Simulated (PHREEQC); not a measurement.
Part of a PHREEQC output (ion-association model, wateq4f.dat) (species under 1e-09 mol/kgw left out):

```
Initial solution 1.

-----------------------------Solution composition------------------------------

	Elements           Molality       Moles

	Cs                1.500e-04   1.500e-04
	F                 1.052e-02   1.052e-02
	Si                6.200e-05   6.200e-05

----------------------------Description of solution----------------------------

                                       pH  =   2.772      Charge balance
                                       pe  =   4.000
                        Activity of water  =   1.000
                 Ionic strength (mol/kgw)  =   1.985e-03
                       Mass of water (kg)  =   1.000e+00
                 Total alkalinity (eq/kg)  =  -1.037e-02
                       Temperature (°C)  =  60.00
                  Electrical balance (eq)  =  -4.698e-16
 Percent error, 100*(Cat-|An|)/(Cat+|An|)  =  -0.00
                               Iterations  =  17
                                  Total H  = 1.110226e+02
                                  Total O  = 5.550623e+01

----------------------------Distribution of species----------------------------

                                               Log       Log       Log    mole V
   Species          Molality    Activity  Molality  Activity     Gamma  cm³/mol

   H+              1.776e-03   1.691e-03    -2.751    -2.772    -0.021      0.00
   H2O             5.551e+01   9.998e-01     1.744    -0.000     0.000     18.32
Cs            1.500e-04
   Cs+             1.500e-04   1.423e-04    -3.824    -3.847    -0.023     (0)
F             1.052e-02
   HF              8.206e-03   8.210e-03    -2.086    -2.086     0.000     (0)
   F-              1.746e-03   1.655e-03    -2.758    -2.781    -0.023     (0)
   HF2-            6.300e-05   5.973e-05    -4.201    -4.224    -0.023     (0)
   SiF6-2          5.866e-05   4.762e-05    -4.232    -4.322    -0.091     (0)
   H2F2            4.588e-05   4.591e-05    -4.338    -4.338     0.000     (0)
Si            6.200e-05
   SiF6-2          5.866e-05   4.762e-05    -4.232    -4.322    -0.091     (0)
   H4SiO4          3.341e-06   3.342e-06    -5.476    -5.476     0.000     (0)

------------------------------Saturation indices-------------------------------

  Phase               SI** log IAP   log K(333 K,   1 atm)

  Chalcedony       -2.29     -5.48   -3.19  SiO2
  Cristobalite     -2.31     -5.48   -3.16  SiO2
  H2(g)           -13.54    -16.83   -3.29  H2
  H2O(g)           -0.70     -0.00    0.70  H2O
  O2(g)           -45.55    -48.61   -3.06  O2
  Quartz           -1.96     -5.48   -3.52  SiO2
  Silicagel        -2.80     -5.48   -2.68  SiO2
  SiO2(a)          -3.02     -5.48   -2.45  SiO2

**For a gas, SI = log10(fugacity). Fugacity = pressure * phi / 1 atm.
  For ideal gases, phi = 1.
```

What share of the F does its main species hold, and what mean charge does dissolved F carry?

HF holds 78 % of the F; over all its species the charge per F is -0.18.

This is a speciation only: nothing precipitates in the calculation. Away from 25 °C the constants follow the database's enthalpies or fits; those with neither stay at their 25 °C values. SiF6-2 is the database's only silicon fluoride. Rows of some solids may be left out of the saturation table. The pe isn't typed and stays at its default of 4, so the indices of metals, sulfur and redox gases mean little. Solids whose constants lack an enthalpy keep their 25 °C log K in the table.
